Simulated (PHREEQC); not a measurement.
Part of a PHREEQC output (ion-association model, wateq4f.dat) (species under 1e-09 mol/kgw left out):

```
Initial solution 1.

-----------------------------Solution composition------------------------------

	Elements           Molality       Moles

	B                 2.840e-03   2.840e-03
	Cu(2)             2.900e-02   2.900e-02
	F                 5.600e-04   5.600e-04
	N(5)              5.800e-02   5.800e-02

----------------------------Description of solution----------------------------

                                       pH  =   3.431      Charge balance
                                       pe  =   4.000
                        Activity of water  =   0.998
                 Ionic strength (mol/kgw)  =   8.731e-02
                       Mass of water (kg)  =   1.000e+00
                 Total alkalinity (eq/kg)  =  -5.600e-04
                       Temperature (°C)  =   4.10
                  Electrical balance (eq)  =   2.205e-12
 Percent error, 100*(Cat-|An|)/(Cat+|An|)  =   0.00
                               Iterations  =  11
                                  Total H  = 1.110215e+02
                                  Total O  = 5.568873e+01

----------------------------Distribution of species----------------------------

                                               Log       Log       Log    mole V
   Species          Molality    Activity  Molality  Activity     Gamma  cm³/mol

   H+              4.438e-04   3.706e-04    -3.353    -3.431    -0.078      0.00
   H2O             5.551e+01   9.985e-01     1.744    -0.001     0.000     18.02
B             2.840e-03
   H3BO3           2.835e-03   2.892e-03    -2.548    -2.539     0.009     (0)
   BF2(OH)2-       4.077e-06   3.110e-06    -5.390    -5.507    -0.118     (0)
   BF3OH-          7.230e-07   5.515e-07    -6.141    -6.258    -0.118     (0)
   BF(OH)3-        3.445e-07   2.628e-07    -6.463    -6.580    -0.118     (0)
   BF4-            3.252e-07   2.481e-07    -6.488    -6.605    -0.118     (0)
   H2BO3-          3.906e-09   2.979e-09    -8.408    -8.526    -0.118     (0)
Cu(2)         2.900e-02
   Cu+2            2.893e-02   1.234e-02    -1.539    -1.909    -0.370     (0)
   CuF+            6.639e-05   5.278e-05    -4.178    -4.278    -0.100     (0)
   CuOH+           4.237e-07   3.324e-07    -6.373    -6.478    -0.105     (0)
   Cu2(OH)2+2      1.300e-08   5.192e-09    -7.886    -8.285    -0.399     (0)
   Cu(OH)2         1.834e-09   1.871e-09    -8.737    -8.728     0.009     (0)
F             5.600e-04
   F-              3.713e-04   2.888e-04    -3.430    -3.539    -0.109     (0)
   HF              1.099e-04   1.121e-04    -3.959    -3.950     0.009     (0)
   CuF+            6.639e-05   5.278e-05    -4.178    -4.278    -0.100     (0)
   BF2(OH)2-       4.077e-06   3.110e-06    -5.390    -5.507    -0.118     (0)
   BF3OH-          7.230e-07   5.515e-07    -6.141    -6.258    -0.118     (0)
   BF(OH)3-        3.445e-07   2.628e-07    -6.463    -6.580    -0.118     (0)
   BF4-            3.252e-07   2.481e-07    -6.488    -6.605    -0.118     (0)
   HF2-            1.282e-07   9.972e-08    -6.892    -7.001    -0.109     (0)
   H2F2            6.583e-08   6.717e-08    -7.182    -7.173     0.009     (0)
N(5)          5.800e-02
   NO3-            5.800e-02   4.469e-02    -1.237    -1.350    -0.113     (0)

------------------------------Saturation indices-------------------------------

  Phase               SI** log IAP   log K(277 K,   1 atm)

  Cu(OH)2          -4.53      4.95    9.48  Cu(OH)2
  Cu2(OH)3NO3      -5.07      5.12   10.20  Cu2(OH)3NO3
  CuF2             -9.10     -8.99    0.12  CuF2
  CuF2:2H2O        -4.64     -8.99   -4.35  CuF2:2H2O
  H2(g)           -14.86    -17.91   -3.05  H2
  H2O(g)           -2.09     -0.00    2.09  H2O
  O2(g)           -61.10    -63.80   -2.70  O2
  Tenorite         -3.51      4.95    8.46  CuO

**For a gas, SI = log10(fugacity). Fugacity = pressure * phi / 1 atm.
  For ideal gases, phi = 1.
```

### Question
What share of the F does its main species hold, and what mean charge does dissolved F carry?

### Answer
F- holds 66 % of the F; over all its species the charge per F is -0.55.

Precipitation was switched off in this run. At this temperature some constants are extrapolated from 25 °C, and those without enthalpy data are left unchanged. Real BF4- forms and hydrolyses slowly; the run takes it at equilibrium. Rows of some solids may be left out of the saturation table. The pe isn't typed and stays at its default of 4, so the indices of metals, sulfur and redox gases mean little. Solids whose constants lack an enthalpy keep their 25 °C log K in the table.
